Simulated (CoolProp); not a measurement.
Values from CoolProp's reference Helmholtz-energy equation of state, Akasaka 2012.

Give the vapour pressure (MPa), enthalpy of vaporisation (kJ/kg), liquid cp (kJ/(kg K)), vapour Z of saturated CF3OCH3 (HFE-143m) at 278.7, 288, 292.6 K.


| T (K) | p (MPa) | enthalpy of vaporisation (kJ/kg) | liquid cp (kJ/(kg K)) | vapour Z |
|---|---|---|---|---|
| 278.7 | 0.311 | 194 | 1.41 | 0.896 |
| 288 | 0.422 | 186 | 1.44 | 0.873 |
| 292.6 | 0.487 | 183 | 1.45 | 0.860 |
